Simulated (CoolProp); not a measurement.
R1234ze(Z) at 298.15 K and 0.144 MPa is throttled through a valve to 0.00944 MPa with no heat exchange. Each further row changes one setting.

Model: reference Helmholtz-energy equation of state, Akasaka 2019, in CoolProp.

```csv
case,temperature change (K),final density (kg/m³)
as stated,?,?
outlet pressure 0.00283 MPa,?,?
outlet pressure 0.0123 MPa,-5.5,0.579
```

**Question.** Some entries are withheld; supply them.

**Answer.** 
- as stated, temperature change (K): -5.6
- as stated, final density (kg/m³): 0.444
- outlet pressure 0.00283 MPa, temperature change (K): -5.8
- outlet pressure 0.00283 MPa, final density (kg/m³): 0.133
